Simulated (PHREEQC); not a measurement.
A solution holds 30 mmol/kgw Al2(SO4)3, at 50 °C. Closed to the air; pH follows from the charge balance.

Computed with PHREEQC (ion-association model, phreeqc.dat).

### Question
Give the saturation index SI = log(IAP/K) of Al(OH)3(a) (Al(OH)3), Gibbsite (Al(OH)3), before anything precipitates. Which could form?

### Answer
Al(OH)3(a) -1.31; Gibbsite +1.17. Supersaturated: Gibbsite. (pH 3.68.)

Constants without temperature data keep their 25 °C values here.
